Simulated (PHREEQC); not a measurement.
A solution holds 0.076 mol MgCl2, 0.0082 mol NaHCO3 and 0.00032 mol H4SiO4 per kg of water, at 25 °C. Closed to the air; pH follows from the charge balance.

The numbers come from PHREEQC with the Pitzer model, pitzer.dat.

Give the saturation index SI = log(IAP/K) of Nahcolite (NaHCO3), SiO2(a) (SiO2), Brucite (Mg(OH)2), Halite (NaCl), Magnesite (MgCO3), before anything precipitates. Which could form?

Nahcolite -4.11; SiO2(a) -0.82; Brucite -3.52; Halite -4.76; Magnesite +1.19. Supersaturated: Magnesite. (pH 7.60.)

A positive SI says that a solid can form, not how fast.
